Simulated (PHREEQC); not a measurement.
Part of a PHREEQC output (ion-association model, wateq4f.dat) (species under 1e-09 mol/kgw left out):

```
Initial solution 1.

-----------------------------Solution composition------------------------------

	Elements           Molality       Moles

	Cl                9.200e-03   9.200e-03
	N(-3)             9.200e-03   9.200e-03
	Na                1.000e-02   1.000e-02

----------------------------Description of solution----------------------------

                                       pH  =   9.761      Charge balance
                                       pe  =   4.000
                        Activity of water  =   1.000
                 Ionic strength (mol/kgw)  =   1.020e-02
                       Mass of water (kg)  =   1.000e+00
                 Total alkalinity (eq/kg)  =   1.000e-02
                       Temperature (°C)  =  70.00
                  Electrical balance (eq)  =   6.230e-14
 Percent error, 100*(Cat-|An|)/(Cat+|An|)  =   0.00
                               Iterations  =   8
                                  Total H  = 1.110412e+02
                                  Total O  = 5.550721e+01

----------------------------Distribution of species----------------------------

                                               Log       Log       Log    mole V
   Species          Molality    Activity  Molality  Activity     Gamma  cm³/mol

   OH-             9.973e-04   8.881e-04    -3.001    -3.052    -0.050     (0)
   H2O             5.551e+01   9.995e-01     1.744    -0.000     0.000     18.43
Cl            9.200e-03
   Cl-             9.200e-03   8.195e-03    -2.036    -2.086    -0.050     (0)
N(-3)         9.200e-03
   NH3             9.003e-03   9.003e-03    -2.046    -2.046     0.000     (0)
   NH4+            1.973e-04   1.761e-04    -3.705    -3.754    -0.049     (0)
Na            1.000e-02
   Na+             1.000e-02   8.936e-03    -2.000    -2.049    -0.049     (0)

------------------------------Saturation indices-------------------------------

  Phase               SI** log IAP   log K(343 K,   1 atm)

  H2(g)           -27.52    -30.84   -3.32  H2
  H2O(g)           -0.50     -0.00    0.50  H2O
  Halite           -5.81     -4.14    1.67  NaCl
  NH3(g)           -3.03     -2.05    0.98  NH3
  O2(g)           -14.99    -18.08   -3.09  O2

**For a gas, SI = log10(fugacity). Fugacity = pressure * phi / 1 atm.
  For ideal gases, phi = 1.
```

**Question.** What share of the N does its main species hold, and what mean charge does dissolved N carry?

**Answer.** NH3 holds 98 % of the N; over all its species the charge per N is 0.02.

Precipitation was switched off in this run. At this temperature some constants are extrapolated from 25 °C, and those without enthalpy data are left unchanged. Rows of some solids may be left out of the saturation table. The pe isn't typed and stays at its default of 4, so the indices of metals, sulfur and redox gases mean little. Solids whose constants lack an enthalpy keep their 25 °C log K in the table.
